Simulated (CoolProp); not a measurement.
A single-stage vapour-compression cycle with the fluid: evaporating at 295.15 K (dew point), condensing at 358.15 K (bubble point), superheat 0 K, subcooling 0 K, compressor efficiency 0.8, no pressure losses. The same conditions are run with several fluids, on thermodynamics alone (safety and materials aside).

Values from CoolProp's reference Helmholtz-energy equation of state of each fluid (1-butene: Lemmon 2005; R152A: Outcalt 1996; R22: Kamei 1995; n-pentane: Thol 2019; R245ca: Zhou 2016; dimethyl ether: Wu 2011).

```tsv
fluid	cooling COP	pressure ratio	discharge temperature (K)	refrigerating effect (kJ/kg)	volumetric capacity (kJ/m³)
1-butene	2.56	4.89	362.1	206	1390
R152A	2.42	4.77	380.3	157	2650
R22	2.07	4.20	389.8	91.8	3740
n-pentane	2.66	6.83	358.2	213	395
R245ca	2.60	7.28	358.2	116	584
dimethyl ether	2.56	4.56	377.5	237	2710
```

The compression ends wet for: n-pentane; R245ca.
